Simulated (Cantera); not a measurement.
An isothermal, constant-pressure homogeneous reactor starts with 2.33 % C2H4, 0.717 % O2, 97.0 % N2, at 1350 K and 3.16 atm.

Computed with Cantera and GRI-Mech 3.0 (53 species, 325 reactions). GRI-Mech 3.0 was tuned for natural gas; its chemistry of ethylene as a main component is partial and can be far from experiment. GRI-Mech 3.0 stops at C3 and has no aromatics, soot or wall deposition, so with more carbon than oxygen in the feed, carbon stays in small species such as C2H2 where larger ones or solid carbon would form.

Problem. Predict: x(C2H4) at 5.00 s; x(H2) at 5.00 s; x(CO2) at 5.00 s; x(C2H6) at 5.00 s.

Solution. 
```
Property                                              Value
-----------------  ----------------------------------------
x(C2H4) at 5.00 s  0.00130 (gas-phase equilibrium 0.000326)
x(H2) at 5.00 s       0.0191 (gas-phase equilibrium 0.0244)
x(CO2) at 5.00 s   0.000395 (gas-phase equilibrium 5.92e-9)
x(C2H6) at 5.00 s   1.82e-6 (gas-phase equilibrium 7.83e-7)
```
